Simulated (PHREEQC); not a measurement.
Part of a PHREEQC output (ion-association model, phreeqc.dat) (species under 1e-09 mol/kgw left out):

```
Initial solution 1.

-----------------------------Solution composition------------------------------

	Elements           Molality       Moles

	F                 1.640e-02   1.640e-02
	N(-3)             7.000e-04   7.000e-04

----------------------------Description of solution----------------------------

                                       pH  =   2.572      Charge balance
                                       pe  =   4.000
    Specific Conductance (µS/cm,  25°C)  = 1177
                        Density (g/cm³)  =   0.99721
                               Volume (L)  =   1.00314
                        Activity of water  =   1.000
                 Ionic strength (mol/kgw)  =   3.542e-03
                       Mass of water (kg)  =   1.000e+00
                 Total alkalinity (eq/kg)  =  -1.570e-02
                       Temperature (°C)  =  25.00
                  Electrical balance (eq)  =  -1.625e-12
 Percent error, 100*(Cat-|An|)/(Cat+|An|)  =  -0.00
                               Iterations  =   7
                                  Total H  = 1.110309e+02
                                  Total O  = 5.550622e+01

----------------------------Distribution of species----------------------------

                                               Log       Log       Log    mole V
   Species          Molality    Activity  Molality  Activity     Gamma  cm³/mol

   H+              2.842e-03   2.678e-03    -2.546    -2.572    -0.026      0.00
   H2O             5.551e+01   9.997e-01     1.744    -0.000     0.000     18.07
F             1.640e-02
   HF              1.269e-02   1.270e-02    -1.896    -1.896     0.000     12.50
   F-              3.377e-03   3.163e-03    -2.471    -2.500    -0.028     -1.29
   HF2-            1.645e-04   1.542e-04    -3.784    -3.812    -0.028     22.09
N(-3)         7.000e-04
   NH4+            7.000e-04   6.549e-04    -3.155    -3.184    -0.029     17.99

------------------------------Saturation indices-------------------------------

  Phase               SI** log IAP   log K(298 K,   1 atm)

  H2(g)           -13.19    -16.29   -3.10  H2
  H2O(g)           -1.50     -0.00    1.50  H2O
  NH3(g)          -11.65     -9.86    1.80  NH3
  O2(g)           -56.90    -59.79   -2.89  O2

**For a gas, SI = log10(fugacity). Fugacity = pressure * phi / 1 atm.
  For ideal gases, phi = 1.
```

Question: What share of the F does its main species hold, and what mean charge does dissolved F carry?

Answer: HF holds 77 % of the F; over all its species the charge per F is -0.22.

This is a speciation only: nothing precipitates in the calculation. Rows of some solids may be left out of the saturation table. The pe isn't typed and stays at its default of 4, so the indices of metals, sulfur and redox gases mean little. The printed conductance leaves out ions that have no diffusion coefficient in the database.
